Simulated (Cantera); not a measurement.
An isothermal, constant-pressure homogeneous reactor starts with 5.24 % C2H4, 0.830 % O2, 93.9 % N2, equivalence ratio 19, at 1475 K and 180000 Pa.

Model: GRI-Mech 3.0 (53 species, 325 reactions), integrated in Cantera. GRI-Mech 3.0 was tuned for natural gas; its chemistry of ethylene as a main component is partial and can be far from experiment. GRI-Mech 3.0 stops at C3 and has no aromatics, soot or wall deposition, so with more carbon than oxygen in the feed, carbon stays in small species such as C2H2 where larger ones or solid carbon would form.

**Question.** Predict: x(C2H4) at 3.00 s; x(HCN) at 3.00 s; x(CO2) at 3.00 s.

**Answer.** 
```
Item                                                  Value
-----------------  ----------------------------------------
x(C2H4) at 3.00 s  0.00120 (gas-phase equilibrium 0.000470)
x(HCN) at 3.00 s     1.15e-6 (gas-phase equilibrium 0.0524)
x(CO2) at 3.00 s   0.000271 (gas-phase equilibrium 1.85e-9)
```
